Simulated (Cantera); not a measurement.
Input: 1 mol Pb, 0.17 mol CO2, 1.4 mol N2, at 14.0 Pa.

These are equilibrium values from Cantera (NASA tables, ideal gas, pure condensed phases), not measurements of a reactor. Candidate condensed phases: C, Pb, PbO, PbO2, Pb3O4; 27 gas species. Kinetics and transport are ignored. All values below are at 1600 K.

Base state: N2 0.545, Pb 0.382, CO2 0.0590, CO 0.00717, PbO 0.00672, O2 0.000192, NO 4.87e-5, O 1.70e-5 (mole fractions); condensed: gas only.

Task: What changes in the equilibrium state with this change: pressure from 14.0 Pa to 1.20 bar?

Result: 
```json
[
 {"species": "N2", "before": "0.545", "after": "0.844"},
 {"species": "CO2", "before": "0.0590", "after": "0.0992"},
 {"species": "Pb", "before": "0.382", "after": "0.0505"},
 {"species": "O", "before": "1.70e-5", "after": "7.30e-9"},
 {"species": "O2", "before": "0.000192", "after": "3.04e-7"},
 {"species": "Pb2", "before": "2.56e-7", "after": "3.83e-5"},
 {"species": "Pb(l), mol", "before": "0", "after": "0.911"}
]
```
Gases not in the tables: (PbO)n polymers.

Task: What changes in the equilibrium state with this change: 0.77 mol CH4 added?

Result: 
| species | before | after |
|---|---|---|
| H2 | 0 | 0.358 |
| N2 | 0.545 | 0.326 |
| Pb | 0.382 | 0.233 |
| CO2 | 0.0590 | <1e-9 |
| CO | 0.00717 | 0.0793 |
| PbO | 0.00672 | <1e-9 |
| H | 0 | 0.00275 |
| HCN | 0 | 0.000699 |
| O2 | 0.000192 | <1e-9 |
| NO | 4.87e-5 | <1e-9 |
| C(graphite), mol | 0 | 0.597 |
Further candidate phases: C6H6, C7H8, C8H18, H2O.
